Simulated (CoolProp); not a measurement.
The fluid at 290.57 K and 3.43 MPa is throttled through a valve to 0.999 MPa with no heat exchange. The same conditions are run with several fluids, on thermodynamics alone (safety and materials aside).

Computed with CoolProp (reference Helmholtz-energy equation of state of each fluid (sulfur hexafluoride: Guder 2009; R1234yf: Lemmon 2022; vinyl chloride: Thol 2022; R227EA: Lemmon 2016; dimethyl carbonate: Zhou 2011)).

| fluid | temperature change (K) | final phase | final density (kg/m³) |
|---|---|---|---|
| sulfur hexafluoride | -25.3 | two-phase, vapour fraction 0.291 | 252 |
| R1234yf | +0.2 | liquid | 1120 |
| vinyl chloride | +0.7 | liquid | 914 |
| R227EA | +0.3 | liquid | 1420 |
| dimethyl carbonate | +0.8 | liquid | 1070 |
